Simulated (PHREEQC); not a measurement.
A solution holds 0.018 mol/kgw FeSO4, 0.2 mol/kgw CaCl2, 0.0014 mol/kgw NaF and 0.0021 mol/kgw NaCl, at 25 °C. Closed to the air; pH follows from the charge balance.

The numbers come from PHREEQC with the ion-association model with the Debye-Hückel limiting law, phreeqc.dat.

Task: Give the saturation index SI = log(IAP/K) of Melanterite (FeSO4:7H2O), Fluorite (CaF2), Gypsum (CaSO4:2H2O), Halite (NaCl), before anything precipitates. Which could form?

Result: Melanterite -4.68; Fluorite +1.68; Gypsum -1.23; Halite -5.26. Supersaturated: Fluorite. (pH 6.51.)

Fluoro complexes past AlF4- and FeF3 are missing from the database.

A positive SI says that a solid can form, not how fast.
